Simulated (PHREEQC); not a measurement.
PHREEQC input (ion-association model, wateq4f.dat):

```
SOLUTION 1
  temp 25
  units mol/kgw
  pH 7 charge
  Cl 0.195
  S(6) 0.401
  Fe(2) 0.38
  Ni 0.021
END
```

Output (species under 1e-08 mol/kgw left out):

```
Initial solution 1.

-----------------------------Solution composition------------------------------

	Elements           Molality       Moles

	Cl                1.950e-01   1.950e-01
	Fe(2)             3.800e-01   3.800e-01
	Ni                2.100e-02   2.100e-02
	S(6)              4.010e-01   4.010e-01

----------------------------Description of solution----------------------------

                                       pH  =   1.460      Charge balance
                                       pe  =   4.000
                        Activity of water  =   0.986
                 Ionic strength (mol/kgw)  =   8.537e-01
                       Mass of water (kg)  =   1.000e+00
                 Total alkalinity (eq/kg)  =  -1.950e-01
                       Temperature (°C)  =  25.00
                  Electrical balance (eq)  =   1.783e-13
 Percent error, 100*(Cat-|An|)/(Cat+|An|)  =   0.00
                               Iterations  =  11
                                  Total H  = 1.112074e+02
                                  Total O  = 5.711022e+01

----------------------------Distribution of species----------------------------

                                               Log       Log       Log    mole V
   Species          Molality    Activity  Molality  Activity     Gamma  cm³/mol

   H+              4.633e-02   3.464e-02    -1.334    -1.460    -0.126      0.00
   H2O             5.551e+01   9.855e-01     1.744    -0.006     0.000     18.07
Cl            1.950e-01
   Cl-             1.830e-01   1.114e-01    -0.738    -0.953    -0.216     (0)
   FeCl+           1.024e-02   6.654e-03    -1.990    -2.177    -0.187     (0)
   NiCl+           1.182e-03   9.087e-04    -2.927    -3.042    -0.114     (0)
   NiCl2           3.018e-04   3.674e-04    -3.520    -3.435     0.085     (0)
Fe(2)         3.800e-01
   Fe+2            2.016e-01   4.329e-02    -0.695    -1.364    -0.668     (0)
   FeSO4           1.236e-01   1.504e-01    -0.908    -0.823     0.085     (0)
   FeHSO4+         4.456e-02   3.425e-02    -1.351    -1.465    -0.114     (0)
   FeCl+           1.024e-02   6.654e-03    -1.990    -2.177    -0.187     (0)
Ni            2.100e-02
   NiSO4           1.017e-02   1.238e-02    -1.993    -1.907     0.085     (0)
   Ni+2            9.310e-03   3.249e-03    -2.031    -2.488    -0.457     (0)
   NiCl+           1.182e-03   9.087e-04    -2.927    -3.042    -0.114     (0)
   NiCl2           3.018e-04   3.674e-04    -3.520    -3.435     0.085     (0)
   Ni(SO4)2-2      3.722e-05   1.299e-05    -4.429    -4.886    -0.457     (0)
S(6)          4.010e-01
   FeSO4           1.236e-01   1.504e-01    -0.908    -0.823     0.085     (0)
   SO4-2           1.185e-01   1.954e-02    -0.926    -1.709    -0.783     (0)
   HSO4-           1.041e-01   6.581e-02    -0.983    -1.182    -0.199     (0)
   FeHSO4+         4.456e-02   3.425e-02    -1.351    -1.465    -0.114     (0)
   NiSO4           1.017e-02   1.238e-02    -1.993    -1.907     0.085     (0)
   Ni(SO4)2-2      3.722e-05   1.299e-05    -4.429    -4.886    -0.457     (0)

------------------------------Saturation indices-------------------------------

  Phase               SI** log IAP   log K(298 K,   1 atm)

  Bunsenite       -12.02      0.43   12.45  NiO
  H2(g)           -10.92    -14.07   -3.15  H2
  H2O(g)           -1.52     -0.01    1.51  H2O
  Melanterite      -0.91     -3.12   -2.21  FeSO4:7H2O
  Morenosite       -1.88     -4.24   -2.36  NiSO4:7H2O
  Ni(OH)2         -10.38      0.42   10.80  Ni(OH)2
  Ni4(OH)6SO4     -34.94     -2.94   32.00  Ni4(OH)6SO4
  O2(g)           -61.36    -64.25   -2.89  O2
  Retgersite       -2.20     -4.24   -2.04  NiSO4:6H2O

**For a gas, SI = log10(fugacity). Fugacity = pressure * phi / 1 atm.
  For ideal gases, phi = 1.
```

No solid was allowed to form. The ionic strength is past about 0.7 mol/kgw, beyond the range of this activity model, so the values are rough. Rows of some solids may be left out of the saturation table. The pe isn't typed and stays at its default of 4, so the indices of metals, sulfur and redox gases mean little.
